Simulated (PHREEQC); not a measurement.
Part of a PHREEQC output (ion-association model, phreeqc.dat) (species under 1e-09 mol/kgw left out):

```
Initial solution 1.

-----------------------------Solution composition------------------------------

	Elements           Molality       Moles

	F                 5.100e-01   5.100e-01

----------------------------Description of solution----------------------------

                                       pH  =   1.517      Charge balance
                                       pe  =   4.000
    Specific Conductance (µS/cm,  20°C)  = 10210
                        Density (g/cm³)  =   1.00237
                               Volume (L)  =   1.00782
                        Activity of water  =   0.991
                 Ionic strength (mol/kgw)  =   3.497e-02
                       Mass of water (kg)  =   1.000e+00
                 Total alkalinity (eq/kg)  =  -5.100e-01
                       Temperature (°C)  =  20.00
                  Electrical balance (eq)  =  -1.004e-11
 Percent error, 100*(Cat-|An|)/(Cat+|An|)  =  -0.00
                               Iterations  =   9
                                  Total H  = 1.115224e+02
                                  Total O  = 5.550622e+01

----------------------------Distribution of species----------------------------

                                               Log       Log       Log    mole V
   Species          Molality    Activity  Molality  Activity     Gamma  cm³/mol

   H+              3.497e-02   3.039e-02    -1.456    -1.517    -0.061      0.00
   H2O             5.551e+01   9.911e-01     1.744    -0.004     0.000     18.05
F             5.100e-01
   HF              4.532e-01   4.568e-01    -0.344    -0.340     0.003     12.26
   HF2-            2.186e-02   1.842e-02    -1.660    -1.735    -0.074     21.95
   F-              1.311e-02   1.096e-02    -1.882    -1.960    -0.078     -1.25

------------------------------Saturation indices-------------------------------

  Phase               SI** log IAP   log K(293 K,   1 atm)

  H2(g)           -11.07    -14.16   -3.09  H2
  H2O(g)           -1.64     -0.00    1.63  H2O
  O2(g)           -62.85    -65.70   -2.85  O2

**For a gas, SI = log10(fugacity). Fugacity = pressure * phi / 1 atm.
  For ideal gases, phi = 1.
```

### Question
What share of the F does its main species hold, and what mean charge does dissolved F carry?

### Answer
HF holds 89 % of the F; over all its species the charge per F is -0.07.

Precipitation was switched off in this run. Rows of some solids may be left out of the saturation table. The pe isn't typed and stays at its default of 4, so the indices of metals, sulfur and redox gases mean little. The printed conductance leaves out ions that have no diffusion coefficient in the database.
